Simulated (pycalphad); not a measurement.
An equivalent pycalphad script:

```python
from pycalphad import Database, equilibrium, calculate, variables as v
import numpy as np
db = Database('COST507.tdb')
comps = ['TI', 'MN', 'SI', 'VA']
phases = ['ALPHA_TIMN', 'BCC_A2', 'BETA_TIMN', 'CBCC_A12', 'CUB_A13', 'DIAMOND_A4', 'FCC_A1', 'HCP_A3', 'LAVES_C14', 'LIQUID', 'MN11SI19', 'MN3SI', 'MN3TI', 'MN4TI', 'MN5SI3', 'MN6SI', 'MN9SI2', 'MNSI', 'SI2TI', 'SI3TI5', 'SI4TI5', 'SITI', 'SITI3']
eq = equilibrium(db, comps, phases, {v.X('MN'): 0.0833, v.X('SI'): 0.1243, v.T: np.arange(2600, 499, -100), v.P: 101325, v.N: 1}, output=['HM', 'SM'])
```

All values are pycalphad results on the COST 507 light-alloy database (1999) (1 atm), not direct measurements. No gas phase is included, though pure Mn would boil below 2600 K. The database dates from 1999; later assessments differ in places, in temperatures and in the compounds included. Not assessed as a whole: an extrapolation from subsystems, which can miss ternary compounds. Amounts are mole fractions of atoms. Diffusion is slow at the low end, where real alloys seldom reach equilibrium.

Results at three of the temperatures:

```
T = 1600.00 K, P = 101325 Pa, N = 1 mol of atoms
G = -115271 J/mol, H = 31230 J/mol, S = 91.56 J/(mol K)  (SER reference)
chemical potentials (J/mol): Ti -92769, Mn -127274, Si -250679
phase             fraction      x(Ti)      x(Mn)      x(Si)
LIQUID              0.9559     0.7995     0.0871     0.1133
SI3TI5              0.0441     0.6378       none     0.3622
```

```
T = 1200.00 K, P = 101325 Pa, N = 1 mol of atoms
G = -83281 J/mol, H = 3897 J/mol, S = 72.65 J/(mol K)  (SER reference)
chemical potentials (J/mol): Ti -60383, Mn -80898, Si -230854
phase             fraction      x(Ti)      x(Mn)      x(Si)
BCC_A2              0.6225     0.8420     0.1338     0.0242
SITI3               0.2510     0.7500       none     0.2500
SI3TI5              0.1265     0.6327       none     0.3673
```

```
T = 800.00 K, P = 101325 Pa, N = 1 mol of atoms
G = -56958 J/mol, H = -11706 J/mol, S = 56.56 J/(mol K)  (SER reference)
chemical potentials (J/mol): Ti -32435, Mn -48762, Si -218777
phase             fraction      x(Ti)      x(Mn)      x(Si)
SITI3               0.4920     0.7500       none     0.2500
HCP_A3              0.3436     0.9929     0.0033     0.0038
ALPHA_TIMN          0.1643     0.5000     0.5000       none
```

Changes of the phase set, refined by bisection:

```csv
T (K),phases above,phases below
1651.0,liquid,liquid + SI3TI5
1541.3,liquid + SI3TI5,bcc + liquid + SI3TI5
1483.5,bcc + liquid + SI3TI5,bcc + SI3TI5
1227.1,bcc + SI3TI5,bcc + SI3TI5 + SITI3
1173.0,bcc + SI3TI5 + SITI3,bcc + SITI3
841.4,bcc + SITI3,bcc + hcp + SITI3
827.2,bcc + hcp + SITI3,ALPHA_TIMN + hcp + SITI3
```

Database names, with the compositions (at.%) that they take in these runs: SI3TI5: Ti 63 Si 36; SITI3: Ti 75 Si 25; ALPHA_TIMN: Ti 50 Mn 50. BCC_A2 is bcc; HCP_A3 is hcp. An entry "none" or "no" means that the model of the phase leaves that element out.
